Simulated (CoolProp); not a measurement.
A single-stage vapour-compression cycle with 1-butene: evaporating at 308.15 K (dew point), condensing at 356.15 K (bubble point), superheat 5 K, subcooling 0 K, compressor efficiency 0.6, no pressure losses. Each further row changes one setting.

Computed with CoolProp (reference Helmholtz-energy equation of state, Lemmon 2005). It is a short technical equation, of lower accuracy than the large ones.

| case | cooling COP | pressure ratio | discharge temperature (K) | refrigerating effect (kJ/kg) | volumetric capacity (kJ/m³) |
|---|---|---|---|---|---|
| as stated | 2.92 | 3.20 | 372.5 | 236 | 2250 |
| evaporating temperature 313.15 K | 3.39 | (withheld) | 370.9 | 242 | (withheld) |
| condensing temperature 351.15 K | 3.39 | 2.87 | 367.0 | 250 | 2380 |
| subcooling 5 K | (withheld) | 3.20 | 372.5 | 250 | 2380 |
| superheat 15 K | 2.98 | 3.20 | (withheld) | (withheld) | (withheld) |
| compressor efficiency 0.5 | (withheld) | 3.20 | (withheld) | 236 | 2250 |

Task: Complete the blanks.

Result: 
- evaporating temperature 313.15 K, pressure ratio: 2.78
- evaporating temperature 313.15 K, volumetric capacity (kJ/m³): 2640
- subcooling 5 K, cooling COP: 3.08
- superheat 15 K, discharge temperature (K): 382.6
- superheat 15 K, refrigerating effect (kJ/kg): 254
- superheat 15 K, volumetric capacity (kJ/m³): 2310
- compressor efficiency 0.5, cooling COP: 2.43
- compressor efficiency 0.5, discharge temperature (K): 380.1
